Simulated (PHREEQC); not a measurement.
Make-up at 20 °C: 8 mmol/kgw Pb(NO3)2, 0.18 mmol/kgw NiCl2, 15 mmol/kgw NaH2PO4 and 0.13 mmol/kgw NaCl. Closed to the air; pH follows from the charge balance.

The numbers come from PHREEQC with the ion-association model, wateq4f.dat.

```
Property                 Value
--------------  --------------
pH                        4.62
ionic strength  0.0381 mol/kgw
```

```
species  molality  activity   log γ
-------  --------  --------  ------
NO3-       0.0152    0.0126  -0.083
Na+        0.0151    0.0127  -0.076
H2PO4-     0.0149    0.0126  -0.073
Pb+2      0.00716   0.00353  -0.307
PbNO3+   0.000783  0.000656  -0.077
Cl-      0.000436  0.000363  -0.080
Ni+2     0.000180   8.87e-5  -0.307
HPO4-2    6.33e-5   3.18e-5  -0.299
PbCl+     5.36e-5   4.49e-5  -0.077
```

Precipitation was switched off in this run. Examples of supersaturated solids here: Clpyromorphite, Hxypyromorphite. Others may be too. Species that the database lacks are ignored. H3PO4, which wateq4f.dat lacks, is added to it with the constant of phreeqc.dat. The database has no phosphate complexes of Pb, Ni.
